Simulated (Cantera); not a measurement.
Predominance diagram of Cr at 1252 °C against the partial pressures of O2 and N2 (log10, bar). Cantera with NASA thermochemical tables; ideal gases at 1 bar, condensed phases pure. Candidates: Cr(s), CrN(s), Cr2N(s), Cr2O3(s). Only these pure phases compete in this equilibrium. 

```
log p(N2) \ log p(O2)
        columns: -17, -15.6, -14.2, -12.8, -11.5, -10.1, -8.7, -7.3, -5.9, -4.5, -3.2, -1.8, -0.4, 1
      1  A B B B B B B B B B B B B B
    0.1  C B B B B B B B B B B B B B
   -0.8  C B B B B B B B B B B B B B
   -1.8  D B B B B B B B B B B B B B
   -2.7  D B B B B B B B B B B B B B
   -3.6  D B B B B B B B B B B B B B
   -4.5  D B B B B B B B B B B B B B
   -5.4  D B B B B B B B B B B B B B
   -6.3  D B B B B B B B B B B B B B
   -7.2  D B B B B B B B B B B B B B
   -8.2  D B B B B B B B B B B B B B
   -9.1  D B B B B B B B B B B B B B
    -10  D B B B B B B B B B B B B B
```

A: CrN(s); B: Cr2O3(s); C: Cr2N(s); D: Cr(s).
